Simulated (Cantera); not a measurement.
What does this Cantera script print?

```python
import numpy as np
import cantera as ct

gas_names = """
    C CF CF2 CF3 CF4 CH CHF3 CH2 CH2F2 CH3 CH3F CH4 C2 C2F2 C2F4 C2H C2HF C2H2,acetylene C2H2,vinylidene
    C2H3,vinyl C2H4 C2H5 C2H6 C3 C3H3,propargyl C3H4,allene C3H4,propyne C3H4,cyclo- C3H5,allyl
    C3H6,propylene C3H6,cyclo- C3H7,n-propyl C3H7,i-propyl C3H8 C4 C4H2 C4H4,1,3-cyclo- C4H6,butadiene
    C4H6,2-butyne C4H6,cyclo- C4H8,1-butene C4H8,cis2-buten C4H8,tr2-butene C4H8,isobutene C4H8,cyclo-
    C4H9,n-butyl C4H9,i-butyl C4H9,s-butyl C4H9,t-butyl C4H10,isobutane C4H10,n-butane C5 C5H6,1,3cyclo-
    C5H8,cyclo- C5H10,1-pentene C5H10,cyclo- C5H11,pentyl C5H11,t-pentyl C5H12,n-pentane C5H12,i-pentane
    CH3C(CH3)2CH3 C6H2 C6H5,phenyl C6H6 C6H10,cyclo- C6H12,1-hexene C6H12,cyclo- C6H13,n-hexyl
    C7H7,benzyl C7H8 C7H14,1-heptene C7H15,n-heptyl C7H16,n-heptane C8H8,styrene C8H10,ethylbenz
    C8H16,1-octene C8H17,n-octyl C8H18,isooctane C8H18,n-octane C9H19,n-nonyl C10H8,naphthale
    C10H21,n-decyl C12H9,o-bipheny C12H10,bipheny F F2 H HF H2 H2F2 H3F3 H4F4 H5F5 H6F6 H7F7
""".split()
cond_names = """
    C(gr) C6H6(L) C7H8(L) C8H18(L),n-octa
""".split()


def load(file, names, dense=False):
    # The tables refer to 1 bar. Condensed volumes are neglected.
    table = {s.name: s for s in ct.Species.list_from_file(file)}
    out = []
    for n in names:
        d = dict(table[n].input_data)
        d["thermo"] = dict(d["thermo"], **{"reference-pressure": 1e5})
        if dense:
            d["equation-of-state"] = {"model": "constant-volume", "density": "1e6 g/cm^3"}
        out.append(ct.Species.from_dict(d))
    return out


gas = ct.Solution(thermo="ideal-gas", species=load("nasa_gas.yaml", gas_names))
cond = {s.name: ct.Solution(thermo="fixed-stoichiometry", species=[s], name=s.name)
        for s in load("nasa_condensed.yaml", cond_names, dense=True)}
atoms = {
    'CH3F': {'C': 1, 'H': 3, 'F': 1},
    'H2': {'H': 2},
}
top_T = {'C(gr)': 4500}  # K; cautious upper limits of use, not melting points


def equilibrate(T, P, feed):
    n = {}
    for name, mol in feed.items():
        for a, k in atoms[name].items():
            n[a] = n.get(a, 0.0) + k * mol
    gas.TPX = T, P, n
    mass = sum(n.values()) * gas.mean_molecular_weight
    gas.equilibrate("TP")
    valid = [c for c in cond.values() if c.min_temp <= T <= top_T.get(c.name, c.max_temp)]
    mix = ct.Mixture([(gas, mass / gas.mean_molecular_weight)] + [(c, 0.0) for c in valid])
    mix.T, mix.P = T, P
    mix.equilibrate("TP", solver="vcs", rtol=1e-11, max_steps=5000)
    return mix


results = []
feed = {'CH3F': 1, 'H2': 5.5}  # mol
T = 800  # K
for P in [1, 5.2, 27, 140, 720, 3700, 19000, 100000]:
    mix = equilibrate(T, P, feed)
    results.append((T, P, feed, dict(zip(mix.species_names, mix.species_moles))))

top = {s: max(r[3][s] / sum(r[3][g] for g in gas_names) for r in results) for s in gas_names}
cols = sorted((s for s in top if top[s] > 0.0001), key=lambda s: -top[s])[:6]
seen = [c for c in cond_names if any(r[3].get(c, 0) > 1e-12 for r in results)]
print("log10 of partial pressures in bar; condensed amounts in mol")
print(f"{'P/Pa':>10s}" + "".join(f"{s[:9]:>10s}" for s in cols + seen))
for T, P, feed, n in results:
    ng = sum(n[g] for g in gas_names)
    print(f"{P:10.4g}" + "".join(f"{np.log10(max(n[s] / ng * P / 1e5, 1e-99)):10.3f}" for s in cols)
          + "".join(f"{n.get(c, 0):10.4g}" for c in seen))
```

Result:

```
log10 of partial pressures in bar; condensed amounts in mol
      P/Pa        H2       CH4        HF     C(gr)
         1    -5.062    -9.996    -5.875    0.9999
       5.2    -4.346    -8.564    -5.159    0.9996
        27    -3.631    -7.133    -4.444     0.998
       140    -2.917    -5.705    -3.728    0.9895
       720    -2.209    -4.289    -3.015    0.9469
      3700    -1.514    -2.899    -2.292    0.7527
   1.9e+04    -0.865    -1.602    -1.543    0.1282
     1e+05    -0.160    -0.813    -0.813         0
```

Equilibrium computed with Cantera from the NASA thermochemical tables; the gas is ideal and each condensed phase is pure.
